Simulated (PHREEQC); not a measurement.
Part of a PHREEQC output (ion-association model, phreeqc.dat) (species under 1e-09 mol/kgw left out):

```
Initial solution 1.

-----------------------------Solution composition------------------------------

	Elements           Molality       Moles

	Cl                3.590e-02   3.590e-02
	Cu(2)             1.700e-02   1.700e-02

----------------------------Description of solution----------------------------

                                       pH  =   2.792      Charge balance
                                       pe  =   4.000
    Specific Conductance (µS/cm,  40°C)  = 5656
                        Density (g/cm³)  =   0.99433
                               Volume (L)  =   1.00808
                        Activity of water  =   0.999
                 Ionic strength (mol/kgw)  =   5.009e-02
                       Mass of water (kg)  =   1.000e+00
                 Total alkalinity (eq/kg)  =  -1.900e-03
                       Temperature (°C)  =  40.00
                  Electrical balance (eq)  =   4.422e-11
 Percent error, 100*(Cat-|An|)/(Cat+|An|)  =   0.00
                               Iterations  =   9
                                  Total H  = 1.110143e+02
                                  Total O  = 5.550622e+01

----------------------------Distribution of species----------------------------

                                               Log       Log       Log    mole V
   Species          Molality    Activity  Molality  Activity     Gamma  cm³/mol

   H+              1.900e-03   1.616e-03    -2.721    -2.792    -0.070      0.00
   H2O             5.551e+01   9.991e-01     1.744    -0.000     0.000     18.16
Cl            3.590e-02
   Cl-             3.449e-02   2.793e-02    -1.462    -1.554    -0.092     18.49
   CuCl+           1.376e-03   1.117e-03    -2.861    -2.952    -0.090     -2.32
   CuCl2           1.933e-05   1.955e-05    -4.714    -4.709     0.005     45.31
   CuCl3-          3.074e-09   2.496e-09    -8.512    -8.603    -0.090     (0)
Cu(2)         1.700e-02
   Cu+2            1.560e-02   7.386e-03    -1.807    -2.132    -0.325    -26.30
   CuCl+           1.376e-03   1.117e-03    -2.861    -2.952    -0.090     -2.32
   CuCl2           1.933e-05   1.955e-05    -4.714    -4.709     0.005     45.31
   CuOH+           5.625e-08   4.567e-08    -7.250    -7.340    -0.090     (0)
   Cu2(OH)2+2      8.472e-09   3.768e-09    -8.072    -8.424    -0.352     (0)
   CuCl3-          3.074e-09   2.496e-09    -8.512    -8.603    -0.090     (0)

------------------------------Saturation indices-------------------------------

  Phase               SI** log IAP   log K(313 K,   1 atm)

  H2(g)           -13.67    -16.79   -3.13  H2
  H2O(g)           -1.14     -0.00    1.14  H2O
  O2(g)           -51.20    -54.18   -2.98  O2

**For a gas, SI = log10(fugacity). Fugacity = pressure * phi / 1 atm.
  For ideal gases, phi = 1.
```

Task: What share of the Cu does its main species hold, and what mean charge does dissolved Cu carry?

Result: Cu+2 holds 92 % of the Cu; over all its species the charge per Cu is 1.92.

Precipitation was switched off in this run. At this temperature some constants are extrapolated from 25 °C, and those without enthalpy data are left unchanged. Rows of some solids may be left out of the saturation table. The pe isn't typed and stays at its default of 4, so the indices of metals, sulfur and redox gases mean little. Solids whose constants lack an enthalpy keep their 25 °C log K in the table.
